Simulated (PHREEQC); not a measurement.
0.18 g of hydrous ferric oxide (600 m²/g; 0.2 weak and 0.005 strong sites per Fe, Dzombak-Morel constants, diffuse double layer) in 1 kg of water with 0.01 mol/kgw of an inert sodium salt and 3.6e-05 mol/kgw CdCl2, at 25 °C; the pH is set by adding NaOH or the inert anion's acid. Oxygen is held at 0.21 atm. CO2 from the air is kept out. Nothing may precipitate in this run.

The series has 17 steps of pH, from 4 to 12.

Computed with PHREEQC (ion-association model, wateq4f.dat).

### Question
Near which pH is half of the Cd sorbed, and on which side is more sorbed?

### Answer
Near pH 7.2, with more sorbed at higher pH.

Species that the database lacks are ignored.
